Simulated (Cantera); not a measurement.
A Cantera script and what it prints.

```python
import numpy as np
import cantera as ct

gas_names = """
    O2
""".split()
cond_names = """
    K2CO3(s) K2CO3(L) K(cr) K(L) C(gr)
""".split()


# ... load() reads the species with a 1 bar reference pressure and builds the phases ...
species = {s.name: s for s in load("nasa_gas.yaml", gas_names) + load("nasa_condensed.yaml", cond_names)}
# Each term lists the table entries of one substance; the one whose range holds T is used.
reactions = {
    '2 K2CO3 = 4 K + 3 O2(g) + 2 C':
        [(-2, ['K2CO3(s)', 'K2CO3(L)']), (4, ['K(cr)', 'K(L)']), (3, ['O2']), (2, ['C(gr)'])],
}


def pick(names, T):
    return next(species[n] for n in names if species[n].thermo.min_temp <= T <= species[n].thermo.max_temp)


results = []
for label, terms in reactions.items():
    print(label)
    print("     T/K   dH/kJ  dS/(J/K)   dG/kJ   log10 K")
    for T in [300, 698, 723, 748, 773, 798, 823, 848, 873]:
        used = [(nu, pick(names, T)) for nu, names in terms]
        dH = sum(nu * s.thermo.h(T) for nu, s in used) / 1e6
        dS = sum(nu * s.thermo.s(T) for nu, s in used) / 1e3
        dG = dH - T * dS / 1e3
        logK = -dG * 1e6 / (ct.gas_constant * T * np.log(10))
        results.append((label, T, dH, dS, dG, logK, [s.name for _, s in used]))
        print(f"{T:8g} {dH:8.1f} {dS:8.1f} {dG:8.1f} {logK:8.2f}")
```

It prints:

```
2 K2CO3 = 4 K + 3 O2(g) + 2 C
     T/K   dH/kJ  dS/(J/K)   dG/kJ   log10 K
     300   2300.4    574.5   2128.0  -370.51
     698   2296.3    577.8   1893.0  -141.66
     723   2294.7    575.4   1878.6  -135.72
     748   2292.9    573.0   1864.3  -130.18
     773   2291.0    570.6   1850.0  -125.01
     798   2289.1    568.1   1835.7  -120.16
     823   2287.0    565.6   1821.6  -115.61
     848   2284.9    563.0   1807.5  -111.33
     873   2282.7    560.5   1793.4  -107.30
```

Standard-state values (1 bar) from the NASA 1993 polynomials, evaluated with Cantera. Condensed species are held in their standard states even where they would react or evaporate.
